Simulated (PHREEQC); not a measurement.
## Cooling-tower water: speciation

Model water analysis in mg/kgw, 25 °C, pH 6.45, pe 9.9:

| constituent | mg/kgw |
|---|---|
| Na | 21.5 |
| K | 4.36 |
| Ca | 214 |
| Mg | 19.4 |
| Cl | 174 |
| S(6) as SO4 | 56.2 |
| Alkalinity as HCO3 | 428 |
| Si as SiO2 | 1.52 |
| Ba | 2.75 |
| Br | 0.29 |
| Li | 0.0101 |

Valence states are taken as typed.

Equilibrium calculation in PHREEQC: ion-association model, phreeqc.dat.

Precipitation was switched off in this run.

What ionic strength, charge-balance error, specific conductance does the model give?

ionic strength 0.0187 mol/kgw; charge-balance error 1.1 %; specific conductance 1280 µS/cm.

In which forms is C present?

HCO3- 57 %, CO2 40 %, CaHCO3+ 2.2 % of the C.

Examples of supersaturated solids here: Barite. Others may be too.
